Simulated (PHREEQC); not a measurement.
PHREEQC input (ion-association model, phreeqc.dat):

```
SOLUTION_MASTER_SPECIES
  Tma  Tma+  0  Tma  74.145  # tetramethylammonium, taken as a free cation
SOLUTION_SPECIES
  Tma+ = Tma+
    -log_k 0
    -gamma 4.0 0
SOLUTION 1
  temp 25
  units mol/kgw
  pH 7 charge
  F 0.1894
  Tma 0.004
  Si 0.0059
  N(-3) 0.0118
  Cl 0.0015
  C(4) 1 CO2(g) -3.5
END
```

Output (species under 1e-08 mol/kgw left out):

```
Initial solution 1.

-----------------------------Solution composition------------------------------

	Elements           Molality       Moles

	C(4)              1.068e-05   1.068e-05  Equilibrium with CO2(g)
	Cl                1.500e-03   1.500e-03
	F                 1.894e-01   1.894e-01
	N(-3)             1.180e-02   1.180e-02
	Si                5.900e-03   5.900e-03
	Tma               4.000e-03   4.000e-03

----------------------------Description of solution----------------------------

                                       pH  =   1.964      Charge balance
                                       pe  =   4.000
    Specific Conductance (µS/cm,  25°C)  = 5242
                        Density (g/cm³)  =   0.99925
                               Volume (L)  =   1.00524
                        Activity of water  =   0.997
                 Ionic strength (mol/kgw)  =   3.420e-02
                       Mass of water (kg)  =   1.000e+00
                 Total alkalinity (eq/kg)  =  -1.751e-01
                       Total CO2 (mol/kg)  =   1.068e-05
                       Temperature (°C)  =  25.00
                  Electrical balance (eq)  =  -1.084e-16
 Percent error, 100*(Cat-|An|)/(Cat+|An|)  =  -0.00
                               Iterations  =  20
                                  Total H  = 1.112111e+02
                                  Total O  = 5.550624e+01

----------------------------Distribution of species----------------------------

                                               Log       Log       Log    mole V
   Species          Molality    Activity  Molality  Activity     Gamma  cm³/mol

   H+              1.250e-02   1.086e-02    -1.903    -1.964    -0.061      0.00
   H2O             5.551e+01   9.969e-01     1.744    -0.001     0.000     18.07
C(4)          1.068e-05
   CO2             1.068e-05   1.076e-05    -4.972    -4.968     0.003     34.43
Cl            1.500e-03
   Cl-             1.500e-03   1.257e-03    -2.824    -2.901    -0.077     18.22
F             1.894e-01
   HF              1.339e-01   1.350e-01    -0.873    -0.870     0.003     12.50
   F-              9.909e-03   8.284e-03    -2.004    -2.082    -0.078     -1.17
   SiF6-2          5.900e-03   3.030e-03    -2.229    -2.519    -0.289     43.15
   HF2-            5.091e-03   4.290e-03    -2.293    -2.368    -0.074     22.21
N(-3)         1.180e-02
   NH4+            1.180e-02   9.772e-03    -1.928    -2.010    -0.082     18.09
Si            5.900e-03
   SiF6-2          5.900e-03   3.030e-03    -2.229    -2.519    -0.289     43.15
Tma           4.000e-03
   Tma+            4.000e-03   3.359e-03    -2.398    -2.474    -0.076     (0)

------------------------------Saturation indices-------------------------------

  Phase               SI** log IAP   log K(298 K,   1 atm)

  Chalcedony       -8.80    -12.35   -3.55  SiO2
  CO2(g)           -3.50     -4.97   -1.47  CO2	 Pressure   0.0 atm, phi 1.000
  H2(g)           -11.98    -15.08   -3.10  H2
  H2O(g)           -1.50     -0.00    1.50  H2O
  NH3(g)          -11.09     -9.29    1.80  NH3
  O2(g)           -59.33    -62.23   -2.89  O2
  Quartz           -8.37    -12.35   -3.98  SiO2
  SiO2(a)          -9.64    -12.35   -2.71  SiO2

**For a gas, SI = log10(fugacity). Fugacity = pressure * phi / 1 atm.
  For ideal gases, phi = 1.
```

No solid was allowed to form. (CH3)4N+ isn't in the database: it is added as a free cation with an ion size of 4 Å. SiF6-2 is the database's only silicon fluoride. Rows of some solids may be left out of the saturation table. The pe isn't typed and stays at its default of 4, so the indices of metals, sulfur and redox gases mean little. The printed conductance leaves out ions that have no diffusion coefficient in the database.
